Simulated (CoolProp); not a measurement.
A single-stage vapour-compression cycle with acetone: evaporating at 298.15 K (dew point), condensing at 356.15 K (bubble point), superheat 5 K, subcooling 2 K, compressor efficiency 0.75, no pressure losses. Each further row changes one setting.

Model: reference Helmholtz-energy equation of state, Lemmon 2006, in CoolProp. It is a short technical equation, of lower accuracy than the large ones.

```tsv
case	cooling COP	pressure ratio	discharge temperature (K)	refrigerating effect (kJ/kg)	volumetric capacity (kJ/m³)
as stated	3.29	7.65	396.1	417	302
evaporating temperature 303.15 K	…	6.19	…	422	373
condensing temperature 351.15 K	3.67	6.61	389.2	428	310
subcooling 7 K	…	7.65	396.1	428	310
superheat 15 K	3.29	7.65	406.9	431	301
compressor efficiency 0.65	2.85	7.65	…	417	302
```

Question: Some entries are withheld; supply them.

Answer: 
- evaporating temperature 303.15 K, cooling COP: 3.72
- evaporating temperature 303.15 K, discharge temperature (K): 391.8
- subcooling 7 K, cooling COP: 3.38
- compressor efficiency 0.65, discharge temperature (K): 407.4
